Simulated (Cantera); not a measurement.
Source: NASA polynomial tables (part measured, part estimated), evaluated in Cantera. Values are per mole of reaction as written; species without (g) are pure solids or liquids, kept so even where they would boil at 1 bar. TiO: taken at fixed stoichiometry.

**Question.** Between 573 and 748 K, where is each reaction favourable under standard conditions?
- 3 C2H6(g) + Ti2O3 = 2 TiO + 2 C3H8(g) + H2O(g)

**Answer.** 
- 3 C2H6(g) + Ti2O3 = 2 TiO + 2 C3H8(g) + H2O(g): ΔG° is 217 kJ at 573 K and 212 kJ at 748 K; it stays positive (K < 1). ΔH° is 232 kJ and ΔS° 27 J/K at 748 K.
